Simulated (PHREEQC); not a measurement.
Part of a PHREEQC output (ion-association model, wateq4f.dat) (species under 1e-09 mol/kgw left out):

```
Initial solution 1.

-----------------------------Solution composition------------------------------

	Elements           Molality       Moles

	Ag                9.400e-02   9.400e-02
	Cl                6.200e-05   6.200e-05
	N(5)              9.400e-02   9.400e-02
	Na                6.200e-05   6.200e-05

----------------------------Description of solution----------------------------

                                       pH  =   6.286      Charge balance
                                       pe  =   4.000
                        Activity of water  =   0.997
                 Ionic strength (mol/kgw)  =   9.161e-02
                       Mass of water (kg)  =   1.000e+00
                 Total alkalinity (eq/kg)  =   1.002e-15
                       Temperature (°C)  =  75.00
                  Electrical balance (eq)  =  -2.386e-12
 Percent error, 100*(Cat-|An|)/(Cat+|An|)  =  -0.00
                               Iterations  =   4
                                  Total H  = 1.110124e+02
                                  Total O  = 5.578822e+01

----------------------------Distribution of species----------------------------

                                               Log       Log       Log    mole V
   Species          Molality    Activity  Molality  Activity     Gamma  cm³/mol

   H+              6.349e-07   5.172e-07    -6.197    -6.286    -0.089      0.00
   OH-             5.026e-07   3.761e-07    -6.299    -6.425    -0.126     (0)
   H2O             5.551e+01   9.968e-01     1.744    -0.001     0.000     18.48
Ag            9.400e-02
   Ag+             9.155e-02   7.015e-02    -1.038    -1.154    -0.116     (0)
   AgNO3           2.388e-03   2.439e-03    -2.622    -2.613     0.009     (0)
   AgCl            6.078e-05   6.207e-05    -4.216    -4.207     0.009     (0)
   AgOH            1.324e-07   1.352e-07    -6.878    -6.869     0.009     (0)
   AgCl2-          5.445e-09   4.172e-09    -8.264    -8.380    -0.116     (0)
Cl            6.200e-05
   AgCl            6.078e-05   6.207e-05    -4.216    -4.207     0.009     (0)
   Cl-             1.212e-06   9.099e-07    -5.916    -6.041    -0.125     (0)
   AgCl2-          5.445e-09   4.172e-09    -8.264    -8.380    -0.116     (0)
N(5)          9.400e-02
   NO3-            9.161e-02   6.779e-02    -1.038    -1.169    -0.131     (0)
   AgNO3           2.388e-03   2.439e-03    -2.622    -2.613     0.009     (0)
Na            6.200e-05
   Na+             6.200e-05   4.764e-05    -4.208    -4.322    -0.114     (0)

------------------------------Saturation indices-------------------------------

  Phase               SI** log IAP   log K(348 K,   1 atm)

  Ag2O             -1.22     10.26   11.48  Ag2O
  AgMetal           5.70     -5.15  -10.85  Ag
  Cerargyrite       0.91     -7.19   -8.10  AgCl
  H2(g)           -20.57    -23.91   -3.34  H2
  H2O(g)           -0.40     -0.00    0.40  H2O
  Halite          -12.04    -10.36    1.68  NaCl
  O2(g)           -27.65    -30.75   -3.10  O2

**For a gas, SI = log10(fugacity). Fugacity = pressure * phi / 1 atm.
  For ideal gases, phi = 1.
```

Problem. What share of the N does its main species hold, and what mean charge does dissolved N carry?

Solution. NO3- holds 97 % of the N; over all its species the charge per N is -0.97.

No solid was allowed to form. The solution is supersaturated, for example in Cerargyrite, so a real one may precipitate; this is no full list. Constants without temperature data keep their 25 °C values here. Rows of some solids may be left out of the saturation table. The pe isn't typed and stays at its default of 4, so the indices of metals, sulfur and redox gases mean little. Solids whose constants lack an enthalpy keep their 25 °C log K in the table.
